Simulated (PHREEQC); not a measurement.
Part of a PHREEQC output (ion-association model, phreeqc.dat) (species under 1e-09 mol/kgw left out):

```
Initial solution 1.

-----------------------------Solution composition------------------------------

	Elements           Molality       Moles

	Cl                5.400e-02   5.400e-02
	Mn(2)             2.900e-04   2.900e-04
	S(6)              2.890e-03   2.890e-03
	Zn                2.600e-03   2.600e-03

----------------------------Description of solution----------------------------

                                       pH  =   1.356      Charge balance
                                       pe  =   4.000
    Specific Conductance (µS/cm,  25°C)  = 19586
                        Density (g/cm³)  =   0.99846
                               Volume (L)  =   1.00398
                        Activity of water  =   0.998
                 Ionic strength (mol/kgw)  =   6.091e-02
                       Mass of water (kg)  =   1.000e+00
                 Total alkalinity (eq/kg)  =  -5.400e-02
                       Temperature (°C)  =  25.00
                  Electrical balance (eq)  =   2.788e-17
 Percent error, 100*(Cat-|An|)/(Cat+|An|)  =   0.00
                               Iterations  =   9
                                  Total H  = 1.110664e+02
                                  Total O  = 5.551778e+01

----------------------------Distribution of species----------------------------

                                               Log       Log       Log    mole V
   Species          Molality    Activity  Molality  Activity     Gamma  cm³/mol

   H+              5.205e-02   4.402e-02    -1.284    -1.356    -0.073      0.00
   H2O             5.551e+01   9.981e-01     1.744    -0.001     0.000     18.07
Cl            5.400e-02
   Cl-             5.381e-02   4.312e-02    -1.269    -1.365    -0.096     18.28
   ZnCl+           1.492e-04   1.199e-04    -3.826    -3.921    -0.095    -13.97
   MnCl+           2.540e-05   2.066e-05    -4.595    -4.685    -0.090     -2.95
   ZnCl2           5.336e-06   5.412e-06    -5.273    -5.267     0.006    102.03
   MnCl2           3.835e-07   3.889e-07    -6.416    -6.410     0.006     85.89
   ZnCl3-          3.259e-07   2.618e-07    -6.487    -6.582    -0.095     16.72
   ZnCl4-2         1.291e-08   5.658e-09    -7.889    -8.247    -0.358    146.17
   MnCl3-          5.677e-09   4.619e-09    -8.246    -8.335    -0.090     43.70
Mn(2)         2.900e-04
   Mn+2            2.566e-04   1.176e-04    -3.591    -3.929    -0.339    -18.57
   MnCl+           2.540e-05   2.066e-05    -4.595    -4.685    -0.090     -2.95
   MnSO4           7.601e-06   7.709e-06    -5.119    -5.113     0.006     22.54
   MnCl2           3.835e-07   3.889e-07    -6.416    -6.410     0.006     85.89
   MnCl3-          5.677e-09   4.619e-09    -8.246    -8.335    -0.090     43.70
S(6)          2.890e-03
   HSO4-           1.948e-03   1.577e-03    -2.710    -2.802    -0.092     40.47
   SO4-2           8.455e-04   3.685e-04    -3.073    -3.434    -0.361     15.32
   ZnSO4           8.797e-05   8.921e-05    -4.056    -4.050     0.006     21.71
   MnSO4           7.601e-06   7.709e-06    -5.119    -5.113     0.006     22.54
   Zn(SO4)2-2      6.215e-07   2.672e-07    -6.207    -6.573    -0.367    -11.88
Zn            2.600e-03
   Zn+2            2.357e-03   1.033e-03    -2.628    -2.986    -0.358    -24.81
   ZnCl+           1.492e-04   1.199e-04    -3.826    -3.921    -0.095    -13.97
   ZnSO4           8.797e-05   8.921e-05    -4.056    -4.050     0.006     21.71
   ZnCl2           5.336e-06   5.412e-06    -5.273    -5.267     0.006    102.03
   Zn(SO4)2-2      6.215e-07   2.672e-07    -6.207    -6.573    -0.367    -11.88
   ZnCl3-          3.259e-07   2.618e-07    -6.487    -6.582    -0.095     16.72
   ZnCl4-2         1.291e-08   5.658e-09    -7.889    -8.247    -0.358    146.17

------------------------------Saturation indices-------------------------------

  Phase               SI** log IAP   log K(298 K,   1 atm)

  H2(g)           -10.76    -13.86   -3.10  H2
  H2O(g)           -1.50     -0.00    1.50  H2O
  Hausmannite     -53.97      7.06   61.03  Mn3O4
  Manganite       -21.20      4.14   25.34  MnOOH
  O2(g)           -61.76    -64.66   -2.89  O2
  Pyrochroite     -16.42     -1.22   15.20  Mn(OH)2
  Pyrolusite      -31.89      9.49   41.38  MnO2:H2O
  Zn(OH)2(e)      -11.77     -0.27   11.50  Zn(OH)2

**For a gas, SI = log10(fugacity). Fugacity = pressure * phi / 1 atm.
  For ideal gases, phi = 1.
```

### Question
What share of the Zn does its main species hold, and what mean charge does dissolved Zn carry?

### Answer
Zn+2 holds 91 % of the Zn; over all its species the charge per Zn is 1.87.

This is a speciation only: nothing precipitates in the calculation. Species that the database lacks are ignored. Rows of some solids may be left out of the saturation table. The pe isn't typed and stays at its default of 4, so the indices of metals, sulfur and redox gases mean little.
